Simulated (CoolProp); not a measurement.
Vapour pressure (MPa) of CF3OCH3 (HFE-143m): the reference equation beside estimates from Tc = 104.8 °C, pc = 3.645 MPa, ω = 0.289.

The numbers come from the reference Helmholtz-energy equation of state, Akasaka 2012 in CoolProp.

```json
[
 {"T (°C)": "10.25", "reference": "0.3640", "Lee-Kesler": "0.3668", "van der Waals": "1.029", "Soave-Redlich-Kwong": "0.3669", "Peng-Robinson": "0.3634"},
 {"T (°C)": "13.15", "reference": "0.3998", "Lee-Kesler": "0.4030", "van der Waals": "1.081", "Soave-Redlich-Kwong": "0.4034", "Peng-Robinson": "0.3992"},
 {"T (°C)": "16.05", "reference": "0.4381", "Lee-Kesler": "0.4418", "van der Waals": "1.134", "Soave-Redlich-Kwong": "0.4424", "Peng-Robinson": "0.4376"},
 {"T (°C)": "19.05", "reference": "0.4807", "Lee-Kesler": "0.4848", "van der Waals": "1.191", "Soave-Redlich-Kwong": "0.4858", "Peng-Robinson": "0.4803"},
 {"T (°C)": "21.95", "reference": "0.5248", "Lee-Kesler": "0.5293", "van der Waals": "1.248", "Soave-Redlich-Kwong": "0.5308", "Peng-Robinson": "0.5244"},
 {"T (°C)": "24.85", "reference": "0.5718", "Lee-Kesler": "0.5767", "van der Waals": "1.307", "Soave-Redlich-Kwong": "0.5788", "Peng-Robinson": "0.5716"},
 {"T (°C)": "27.85", "reference": "0.6237", "Lee-Kesler": "0.6290", "van der Waals": "1.369", "Soave-Redlich-Kwong": "0.6318", "Peng-Robinson": "0.6237"},
 {"T (°C)": "30.75", "reference": "0.6772", "Lee-Kesler": "0.6829", "van der Waals": "1.431", "Soave-Redlich-Kwong": "0.6864", "Peng-Robinson": "0.6775"},
 {"T (°C)": "33.65", "reference": "0.7340", "Lee-Kesler": "0.7401", "van der Waals": "1.495", "Soave-Redlich-Kwong": "0.7444", "Peng-Robinson": "0.7346"},
 {"T (°C)": "36.65", "reference": "0.7965", "Lee-Kesler": "0.8029", "van der Waals": "1.563", "Soave-Redlich-Kwong": "0.8083", "Peng-Robinson": "0.7975"},
 {"T (°C)": "39.55", "reference": "0.8606", "Lee-Kesler": "0.8672", "van der Waals": "1.630", "Soave-Redlich-Kwong": "0.8738", "Peng-Robinson": "0.8621"}
]
```

Absolute difference from the reference over all 11 rows, mean and median: Lee-Kesler 0.8 and 0.8 %, van der Waals 131.5 and 128.6 %, Soave-Redlich-Kwong 1.2 and 1.2 %, Peng-Robinson 0.1 and 0.1 %.
